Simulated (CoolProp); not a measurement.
R1123 at 410.06 K and 2.12 MPa is throttled through a valve to 0.2 MPa with no heat exchange. Each further row changes one setting.

Computed with CoolProp (reference Helmholtz-energy equation of state, Akasaka 2020).

```tsv
case	temperature change (K)	final density (kg/m³)
as stated	…	…
outlet pressure 0.06 MPa	…	…
outlet pressure 0.26 MPa	-11.1	…
```

Some entries are withheld; supply them.


- as stated, temperature change (K): -11.5
- as stated, final density (kg/m³): 4.99
- outlet pressure 0.06 MPa, temperature change (K): -12.3
- outlet pressure 0.06 MPa, final density (kg/m³): 1.49
- outlet pressure 0.26 MPa, final density (kg/m³): 6.50
